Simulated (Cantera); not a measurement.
Input: 1 mol Si3N4, 2.1 mol N2O, 5.5 mol N2, equilibrated at 0.290 bar.

Method: chemical equilibrium by Gibbs-energy minimisation in Cantera with the NASA 1993 tables (ideal gas, pure condensed phases). Candidate condensed phases: Si, SiO2, Si2N2O, Si3N4; 16 gas species. Mutual solubility and eutectic melting of coexisting phases are not modelled. The tables hold silica as quartz up to 1696 K and as liquid above; real silica turns to tridymite and cristobalite and melts near 1996 K. The numbers say what is thermodynamically allowed, not how fast it happens.

Over these rows the condensed part is SiO2(β-quartz) + Si2N2O(s). Partial pressures as log10 of bar:

```
T (K)  1000/T (1/K)  log p SiO  log p N2
-----  ------------  ---------  --------
1275         0.7843      -8.57     -0.54
1325         0.7547      -7.79     -0.54
1375         0.7273          ?     -0.54
1425         0.7018      -6.39     -0.54
1475         0.6780      -5.77     -0.54
1525         0.6557      -5.19     -0.54
```

Fit log p(SiO) = a + b·(1000/T) to the five rows, give the apparent enthalpy, and predict the row at 1375 K.

Means: 1000/T = 0.7149, log p = -6.742. Sxy = -0.300930, Sxx = 0.0114383, so b = -26.31 and a = -6.742 − (-26.31)×0.7149 = 12.07.
Apparent enthalpy: −19.145 × (-26.31) = 504 kJ/mol. With the condensed phases at unit activity, 1/3 SiO2(β-quartz) + 1/3 Si2N2O(s) = SiO(g) + 1/3 N2(g) links this pressure to the main gases: over the six rows their terms move log p by +0.00 in all, so the slope is close to that reaction's ΔH°. The five rows lie within 0.01 of the line.
Prediction at 1375 K: 12.07 + (-26.31)×0.7273 = -7.07. The computed value is -7.06, 0.01 from the line.
